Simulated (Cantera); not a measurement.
Input (Python, Cantera) and output of one run.

```python
import numpy as np
import cantera as ct

gas_names = """
    C CF CF2 CF3 CF4 CH CHF3 CH2 CH2F2 CH3 CH3F CH4 C2 C2F2 C2F4 C2H C2HF C2H2,acetylene C2H2,vinylidene
    C2H3,vinyl C2H4 C2H5 C2H6 C3 C3H3,propargyl C3H4,allene C3H4,propyne C3H4,cyclo- C3H5,allyl
    C3H6,propylene C3H6,cyclo- C3H7,n-propyl C3H7,i-propyl C3H8 C4 C4H2 C4H4,1,3-cyclo- C4H6,butadiene
    C4H6,2-butyne C4H6,cyclo- C4H8,1-butene C4H8,cis2-buten C4H8,tr2-butene C4H8,isobutene C4H8,cyclo-
    C4H9,n-butyl C4H9,i-butyl C4H9,s-butyl C4H9,t-butyl C4H10,isobutane C4H10,n-butane C5 C5H6,1,3cyclo-
    C5H8,cyclo- C5H10,1-pentene C5H10,cyclo- C5H11,pentyl C5H11,t-pentyl C5H12,n-pentane C5H12,i-pentane
    CH3C(CH3)2CH3 C6H2 C6H5,phenyl C6H6 C6H10,cyclo- C6H12,1-hexene C6H12,cyclo- C6H13,n-hexyl
    C7H7,benzyl C7H8 C7H14,1-heptene C7H15,n-heptyl C7H16,n-heptane C8H8,styrene C8H10,ethylbenz
    C8H16,1-octene C8H17,n-octyl C8H18,isooctane C8H18,n-octane C9H19,n-nonyl C10H8,naphthale
    C10H21,n-decyl C12H9,o-bipheny C12H10,bipheny F F2 H HF H2 H2F2 H3F3 H4F4 H5F5 H6F6 H7F7
""".split()
cond_names = """
    C(gr) C6H6(L) C7H8(L) C8H18(L),n-octa
""".split()


def load(file, names, dense=False):
    # The tables refer to 1 bar. Condensed volumes are neglected.
    table = {s.name: s for s in ct.Species.list_from_file(file)}
    out = []
    for n in names:
        d = dict(table[n].input_data)
        d["thermo"] = dict(d["thermo"], **{"reference-pressure": 1e5})
        if dense:
            d["equation-of-state"] = {"model": "constant-volume", "density": "1e6 g/cm^3"}
        out.append(ct.Species.from_dict(d))
    return out


gas = ct.Solution(thermo="ideal-gas", species=load("nasa_gas.yaml", gas_names))
cond = {s.name: ct.Solution(thermo="fixed-stoichiometry", species=[s], name=s.name)
        for s in load("nasa_condensed.yaml", cond_names, dense=True)}
atoms = {
    'CH3F': {'C': 1, 'H': 3, 'F': 1},
    'H2': {'H': 2},
}
top_T = {'C(gr)': 4500}  # K; cautious upper limits of use, not melting points


def equilibrate(T, P, feed):
    n = {}
    for name, mol in feed.items():
        for a, k in atoms[name].items():
            n[a] = n.get(a, 0.0) + k * mol
    gas.TPX = T, P, n
    mass = sum(n.values()) * gas.mean_molecular_weight
    gas.equilibrate("TP")
    valid = [c for c in cond.values() if c.min_temp <= T <= top_T.get(c.name, c.max_temp)]
    mix = ct.Mixture([(gas, mass / gas.mean_molecular_weight)] + [(c, 0.0) for c in valid])
    mix.T, mix.P = T, P
    mix.equilibrate("TP", solver="vcs", rtol=1e-11, max_steps=5000)
    return mix


results = []
feed = {'CH3F': 1, 'H2': 5.5}  # mol
T = 2923.15  # K
for P in [1, 5.2, 27, 140, 720, 3700, 19000, 100000]:
    mix = equilibrate(T, P, feed)
    results.append((T, P, feed, dict(zip(mix.species_names, mix.species_moles))))

top = {s: max(r[3][s] / sum(r[3][g] for g in gas_names) for r in results) for s in gas_names}
cols = sorted((s for s in top if top[s] > 0.0001), key=lambda s: -top[s])[:8]
seen = [c for c in cond_names if any(r[3].get(c, 0) > 1e-12 for r in results)]
print("log10 of partial pressures in bar; condensed amounts in mol")
print(f"{'P/Pa':>10s}" + "".join(f"{s[:9]:>10s}" for s in cols + seen))
for T, P, feed, n in results:
    ng = sum(n[g] for g in gas_names)
    print(f"{P:10.4g}" + "".join(f"{np.log10(max(n[s] / ng * P / 1e5, 1e-99)):10.3f}" for s in cols)
          + "".join(f"{n.get(c, 0):10.4g}" for c in seen))
```

Result:

```
log10 of partial pressures in bar; condensed amounts in mol
      P/Pa         H        H2        HF         C         F C2H2,acet        C3       C2H     C(gr)
         1    -5.058    -8.302    -7.220    -6.218    -6.245   -12.803    -8.663   -10.372         0
       5.2    -4.341    -6.868    -5.924    -5.594    -5.667   -10.120    -6.791    -8.407         0
        27    -3.625    -5.437    -4.867    -5.171    -5.326    -7.842    -5.520    -6.844         0
       140    -2.934    -4.055    -4.019    -4.872    -5.168    -5.862    -4.623    -5.555         0
       720    -2.317    -2.821    -3.219    -4.642    -4.986    -4.168    -3.933    -4.478         0
      3700    -1.801    -1.789    -2.417    -4.621    -4.700    -3.095    -3.871    -3.921    0.3789
   1.9e+04    -1.370    -0.927    -1.650    -4.621    -4.364    -2.232    -3.871    -3.490    0.4036
     1e+05    -0.975    -0.137    -0.899    -4.621    -4.008    -1.442    -3.871    -3.095    0.3833
```

These are equilibrium values from Cantera (NASA tables, ideal gas, pure condensed phases), not measurements of a reactor.
